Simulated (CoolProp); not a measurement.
The fluid at 372.22 K and 0.45 MPa expands adiabatically to 0.111 MPa with isentropic efficiency 0.9. The same conditions are run with several fluids, on thermodynamics alone (safety and materials aside).

The numbers come from the reference Helmholtz-energy equation of state of each fluid (R152A: Outcalt 1996; R1123: Akasaka 2020; CHF3 (R23): Penoncello 2003; CH3F (R41): Lemmon 2006; propylene: Lemmon 2013) in CoolProp.

| fluid | work (kJ/kg) | final temperature (K) | final density (kg/m³) |
|---|---|---|---|
| R152A | ___ | 321.5 | 2.79 |
| R1123 | ___ | 323.0 | ___ |
| CHF3 (R23) | ___ | ___ | 3.07 |
| CH3F (R41) | 97.8 | ___ | 1.61 |
| propylene | 83.6 | ___ | 1.78 |

Problem. Fill in the missing entries.

Solution. 
- R152A, work (kJ/kg): 52.9
- R1123, work (kJ/kg): 43.3
- R1123, final density (kg/m³): 3.42
- CHF3 (R23), work (kJ/kg): 49.6
- CHF3 (R23), final temperature (K): 307.3
- CH3F (R41), final temperature (K): 285.1
- propylene, final temperature (K): 320.4
